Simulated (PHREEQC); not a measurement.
**Metal-bearing waste water**

Consider water at 25 °C with 0.00091 mol/kgw Pb(NO3)2 and 2.5e-05 mol/kgw NaH2PO4. Closed to the air; pH follows from the charge balance.

Model: ion-association model, wateq4f.dat, run in PHREEQC.

| Item | Result |
|---|---|
| pH | 5.40 |
| ionic strength | 0.00271 mol/kgw |

| species | molality | activity | log γ |
|---|---|---|---|
| NO3- | 0.00180 | 0.00170 | -0.025 |
| Pb+2 | 0.000887 | 0.000706 | -0.099 |
| Na+ | 2.50e-5 | 2.36e-5 | -0.025 |
| H2PO4- | 2.45e-5 | 2.32e-5 | -0.024 |
| PbNO3+ | 1.88e-5 | 1.77e-5 | -0.025 |
| H+ | 4.20e-6 | 3.98e-6 | -0.023 |

No solid was allowed to form. The solution is supersaturated, for example in Hxypyromorphite, so a real one may precipitate; this is no full list. H3PO4, which wateq4f.dat lacks, is added to it with the constant of phreeqc.dat. The database has no phosphate complexes of Pb.
